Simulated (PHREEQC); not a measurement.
Solution (20 °C): 0.091 mol/kgw MnSO4, 0.00062 mol/kgw CuCl2, 0.094 mol/kgw HCl and 5.1e-05 mol/kgw Na2SO4. Closed to the air; pH follows from the charge balance.

The numbers come from PHREEQC with the ion-association model, wateq4f.dat.

Each row changes one thing in this solution. No solid was allowed to form.

```csv
case,pH,ionic strength (mol/kgw),Cl- (mol/kgw),Mn+2 (mol/kgw),HSO4- (mol/kgw),SO4-2 (mol/kgw),SI of Chalcanthite (CuSO4:5H2O),SI of Halite (NaCl)
as made,1.37,0.279,0.0885,0.0628,0.0400,0.0293,-3.37,-6.93
0.0021 mol/kgw Sr(OH)2 added,1.40,0.281,0.0885,0.0625,0.0386,0.0298,-3.37,-6.93
Na2SO4 from 5.1e-05 to 0.000255 mol/kgw,1.37,0.280,0.0885,0.0627,0.0400,0.0294,-3.37,-6.23
diluted 2-fold with water,1.61,0.149,0.0455,0.0326,0.0168,0.0179,-3.69,-7.47
MnSO4 from 0.091 to 0.1 mol/kgw,1.39,0.297,0.0881,0.0680,0.0421,0.0327,-3.35,-6.94
```

Some of these states are supersaturated (in Celestite, for instance).
